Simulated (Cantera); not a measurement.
Input (Python, Cantera) and output of one run.

```python
import numpy as np
import cantera as ct

gas_names = [...]  # 139 gases of nasa_gas.yaml made of C, H, N, O, Ti
cond_names = """
    C(gr) C6H6(L) C7H8(L) C8H18(L),n-octa H2O(s) H2O(L) Ti(a) Ti(b) Ti(L) TiC(s) TiC(L) TiN(s) TiN(L)
    TiO(a) TiO(b) TiO(L) TiO2(ru) TiO2(L) Ti2O3(a) Ti2O3(b) Ti2O3(L) Ti3O5(a) Ti3O5(b) Ti3O5(L) Ti4O7(s)
    Ti4O7(L)
""".split()


# ... load() reads the species with a 1 bar reference pressure and builds the phases ...
atoms = {
    'Ti(OiPr)4': {'Ti': 1, 'C': 12, 'H': 28, 'O': 4},
    'H2O': {'H': 2, 'O': 1},
    'N2': {'N': 2},
}
top_T = {'C(gr)': 4500}  # K; cautious upper limits of use, not melting points


# ... equilibrate(T, P, feed) seeds the gas with the atoms and calls Mixture.equilibrate('TP', solver="vcs", rtol=1e-11, max_steps=5000) ...
results = []
feed = {'Ti(OiPr)4': 1, 'H2O': 1.3, 'N2': 4.5}  # mol
T = 2100  # K
P = 6100  # Pa
mix = equilibrate(T, P, feed)
results.append((T, P, feed, dict(zip(mix.species_names, mix.species_moles))))
print(gas.report(threshold=0.0001))
for i in range(1, mix.n_phases):
    print(f"{mix.phase(i).name:16s} {mix.phase_moles(i):12.5e} mol")
```

Output:

```
       temperature   2100 K
          pressure   6100 Pa
           density   0.0042679 kg/m^3
  mean mol. weight   12.216 kg/kmol
   phase of matter   gas

                          1 kg             1 kmol
                     ---------------   ---------------
          enthalpy        3.1168e+06        3.8076e+07  J
   internal energy        1.6876e+06        2.0616e+07  J
           entropy             20334        2.4841e+05  J/K
    Gibbs function       -3.9584e+07       -4.8358e+08  J
 heat capacity c_p              2890             35305  J/K
 heat capacity c_v            2209.4             26991  J/K

                      mass frac. Y      mole frac. X     chem. pot. / RT
                     ---------------   ---------------   ---------------
                CO           0.48179           0.21013           -38.557
    C2H2,acetylene         0.0018386        0.00086261            -28.69
                 H        0.00080436         0.0097484           -11.475
               HCN          0.015325         0.0069271           -30.169
               HNC          0.001035        0.00046785           -30.169
                H2          0.098543           0.59714            -22.95
                N2           0.40064           0.17471           -31.648
     [ +132 minor]        2.8077e-05        1.5824e-05

C(gr)             5.46953e+00 mol
Ti(L)             0.00000e+00 mol
TiC(s)            9.99998e-01 mol
TiN(s)            0.00000e+00 mol
TiO(L)            0.00000e+00 mol
TiO2(ru)          0.00000e+00 mol
Ti2O3(b)          0.00000e+00 mol
Ti3O5(L)          0.00000e+00 mol
Ti4O7(L)          0.00000e+00 mol
```

Method: chemical equilibrium by Gibbs-energy minimisation in Cantera with the NASA 1993 tables (ideal gas, pure condensed phases). The feed counts by its element totals alone. TiC: taken at fixed stoichiometry.
